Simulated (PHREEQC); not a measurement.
# Copper plating or etch bath: an equilibrium model

Solution (25 °C): 0.02 mol/kgw CuSO4, 0.23 mol/kgw HBF4 and 0.0019 mol/kgw Na2SO4. Closed to the air; pH follows from the charge balance.

The numbers come from PHREEQC with the ion-association model, wateq4f.dat.

Problem. Give the saturation index SI = log(IAP/K) of CuF2:2H2O (CuF2:2H2O), Chalcanthite (CuSO4:5H2O), before anything precipitates. Which could form?

Solution. CuF2:2H2O -5.90; Chalcanthite -2.72. All of them are undersaturated. (pH 0.79.)

Real BF4- forms and hydrolyses slowly; the run takes it at equilibrium.

A positive SI says that a solid can form, not how fast.
